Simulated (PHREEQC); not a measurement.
Predominance of Cd at 25 °C: total Cd 0.0003 mol/kgw, in an inert sodium salt; pH is set by adding NaOH or an inert acid, and the ionic strength runs from 0.10 to 0.53 mol/kgw over the map. No CO2 enters from the air. The second axis is log10 of total C(4) in mol/kgw; Cd is present as Cd, under 0.21 atm of O2. Only these solids could form: Cd(OH)2, Otavite.  Each point names the form that holds most of the Cd.

Computed with PHREEQC (ion-association model, wateq4f.dat).

```
log total C(4) | pH from 1 to 9 in steps of 0.5
    -1 | 1  1  1  1  1  1  1  1  2  2  2  2  2  2  2  2  2
 -1.33 | 1  1  1  1  1  1  1  1  1  2  2  2  2  2  2  2  2
 -1.67 | 1  1  1  1  1  1  1  1  1  2  2  2  2  2  2  2  2
    -2 | 1  1  1  1  1  1  1  1  1  2  2  2  2  2  2  2  2
 -2.33 | 1  1  1  1  1  1  1  1  1  1  2  2  2  2  2  2  2
 -2.67 | 1  1  1  1  1  1  1  1  1  1  2  2  2  2  2  2  2
    -3 | 1  1  1  1  1  1  1  1  1  1  1  2  2  2  2  2  2
 -3.33 | 1  1  1  1  1  1  1  1  1  1  1  2  2  2  2  2  2
 -3.67 | 1  1  1  1  1  1  1  1  1  1  1  1  2  2  2  2  2
    -4 | 1  1  1  1  1  1  1  1  1  1  1  1  1  1  1  1  1
 -4.33 | 1  1  1  1  1  1  1  1  1  1  1  1  1  1  1  1  3
 -4.67 | 1  1  1  1  1  1  1  1  1  1  1  1  1  1  1  1  3
    -5 | 1  1  1  1  1  1  1  1  1  1  1  1  1  1  1  1  3
```

Key: 1 = Cd+2, 2 = Otavite (solid), 3 = Cd(OH)2 (solid).

Phases and species missing from the database can't appear, and slow reactions may keep a real system off this map.
